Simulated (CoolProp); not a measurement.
R1234yf at 298.15 K and 0.287 MPa flows at 7.8 m/s in a round tube of 1 mm bore and 45 µm roughness, fully developed (64/Re and Nu = 3.66 if laminar; Colebrook and Gnielinski if turbulent). Each further row changes one setting.

Model: reference Helmholtz-energy equation of state, Lemmon 2022, in CoolProp.

```
case               Reynolds number  Darcy friction factor  pressure drop (Pa/m)  heat-transfer coefficient (W/(m² K))  mass flow (kg/h)
-----------------  ---------------  ---------------------  --------------------  ------------------------------------  ----------------
as stated                     8880                 0.0708                 30400                                   930             0.311
velocity 15.6 m/s            17800                 0.0695                119000                                  1940             0.623
diameter 2 mm                17800                 0.0529                 11400                                   724              1.25
```

Viscosity comes from a separate model (Bell 2016), an estimate that may be off by 10 % or more. Thermal conductivity comes from a separate model (Perkins 2011).
